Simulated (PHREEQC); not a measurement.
Part of a PHREEQC output (ion-association model, wateq4f.dat) (species under 1e-09 mol/kgw left out):

```
Initial solution 1.

-----------------------------Solution composition------------------------------

	Elements           Molality       Moles

	Cl                1.740e-04   1.740e-04
	Mn(2)             8.700e-05   8.700e-05
	Na                4.020e-01   4.020e-01
	S(-2)             2.000e-01   2.000e-01

----------------------------Description of solution----------------------------

                                       pH  =  12.679      Charge balance
                                       pe  =   4.000
                        Activity of water  =   0.988
                 Ionic strength (mol/kgw)  =   5.285e-01
                       Mass of water (kg)  =   1.000e+00
                 Total alkalinity (eq/kg)  =   4.020e-01
                       Temperature (°C)  =  25.00
                  Electrical balance (eq)  =   1.610e-15
 Percent error, 100*(Cat-|An|)/(Cat+|An|)  =   0.00
                               Iterations  =  10
                                  Total H  = 1.111615e+02
                                  Total O  = 5.558176e+01

----------------------------Distribution of species----------------------------

                                               Log       Log       Log    mole V
   Species          Molality    Activity  Molality  Activity     Gamma  cm³/mol

   OH-             7.530e-02   4.729e-02    -1.123    -1.325    -0.202     (0)
   H2O             5.551e+01   9.885e-01     1.744    -0.005     0.000     18.07
Cl            1.740e-04
   Cl-             1.740e-04   1.113e-04    -3.759    -3.953    -0.194     (0)
Mn(2)         8.700e-05
   Mn(OH)3-        8.098e-05   5.488e-05    -4.092    -4.261    -0.169     (0)
   MnOH+           5.884e-06   3.988e-06    -5.230    -5.399    -0.169     (0)
   Mn+2            1.337e-07   3.284e-08    -6.874    -7.484    -0.610     (0)
Na            4.020e-01
   Na+             4.020e-01   2.846e-01    -0.396    -0.546    -0.150     (0)
S(-2)         2.000e-01
   S-2             1.265e-01   2.667e-02    -0.898    -1.574    -0.676     (0)
   HS-             7.355e-02   4.619e-02    -1.133    -1.335    -0.202     (0)
   H2S             7.483e-08   8.451e-08    -7.126    -7.073     0.053     (0)

------------------------------Saturation indices-------------------------------

  Phase               SI** log IAP   log K(298 K,   1 atm)

  Birnessite        7.62     51.22   43.60  MnO2
  H2(g)           -33.36    -36.51   -3.15  H2
  H2O(g)           -1.52     -0.01    1.51  H2O
  H2S(g)           -6.08     -7.07   -1.00  H2S
  Halite           -6.08     -4.50    1.58  NaCl
  Hausmannite      25.93     86.96   61.03  Mn3O4
  Manganite         9.20     34.54   25.34  MnOOH
  MnCl2:4H2O      -18.12    -15.41    2.71  MnCl2:4H2O
  MnS(Green)        0.06      3.86    3.80  MnS
  Nsutite           8.66     51.22   42.56  MnO2
  O2(g)           -16.48    -19.37   -2.89  O2
  Pyrochroite       2.67     17.87   15.20  Mn(OH)2
  Pyrolusite        9.84     51.22   41.38  MnO2
  Sulfur           21.45      6.43  -15.03  S

**For a gas, SI = log10(fugacity). Fugacity = pressure * phi / 1 atm.
  For ideal gases, phi = 1.
```

Question: What share of the Mn does its main species hold, and what mean charge does dissolved Mn carry?

Answer: Mn(OH)3- holds 93 % of the Mn; over all its species the charge per Mn is -0.86.

This is a speciation only: nothing precipitates in the calculation. Examples of supersaturated solids here: Pyrochroite, MnS(Green). Others may be too. Complexes and solids missing from the database can't appear. With this much S-2 the pH rests on the database's HS-/S-2 constant; if that pK is higher, the solution is more alkaline. The database's pK near 12.9 for HS-/S-2 is now thought far too low, so its S-2 is overstated. The polysulfide entries of wateq4f.dat were taken out for this run. Rows of some solids may be left out of the saturation table. The pe isn't typed and stays at its default of 4, so the indices of metals, sulfur and redox gases mean little.
